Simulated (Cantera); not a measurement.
Source: NASA polynomial tables (part measured, part estimated), evaluated in Cantera. Values are per mole of reaction as written; species without (g) are pure solids or liquids, kept so even where they would boil at 1 bar.

Problem. Between 300 and 473 K, where is each reaction favourable under standard conditions?
- 3 H₂S(g) + N₂(g) + 9 NiS = 2 NH₃(g) + 3 Ni₃S₄
- 4 H₂S(g) + Ni₃S₂ = 8 H(g) + 3 NiS₂

Solution. 
- 3 H₂S(g) + N₂(g) + 9 NiS = 2 NH₃(g) + 3 Ni₃S₄: ΔG° is -41 kJ at 300 K and 18 kJ at 473 K; it changes sign between 398 and 423 K. ΔH° is -139 kJ and ΔS° -331 J/K at 473 K.
- 4 H₂S(g) + Ni₃S₂ = 8 H(g) + 3 NiS₂: ΔG° is 1595 kJ at 300 K and 1559 kJ at 473 K; it stays positive (K < 1). ΔH° is 1669 kJ and ΔS° 231 J/K at 473 K.
